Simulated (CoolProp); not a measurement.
A simple Rankine cycle with R1234ze(Z): condensing at 323.15 K, boiler at 2.84 MPa, turbine inlet 426.1 K, turbine efficiency 0.9, pump efficiency 0.7, no recuperator. Each further row changes one setting.

The numbers come from the reference Helmholtz-energy equation of state, Akasaka 2019 in CoolProp.

```tsv
case	thermal efficiency (%)	net work (kJ/kg)	heat in (kJ/kg)	turbine exit temperature (K)	volume ratio over the turbine
as stated	___	36.1	251	348.4	8.74
condensing temperature 315.15 K	15.6	40.9	___	___	11.0
boiler pressure 1.99 MPa	12.6	___	270	___	5.39
turbine efficiency 0.8	12.6	___	251	352.8	8.89
```

Q: What belongs in the gaps?

A: 
- as stated, thermal efficiency (%): 14.4
- condensing temperature 315.15 K, heat in (kJ/kg): 261
- condensing temperature 315.15 K, turbine exit temperature (K): 341.5
- boiler pressure 1.99 MPa, net work (kJ/kg): 34.0
- boiler pressure 1.99 MPa, turbine exit temperature (K): 369.3
- turbine efficiency 0.8, net work (kJ/kg): 31.7
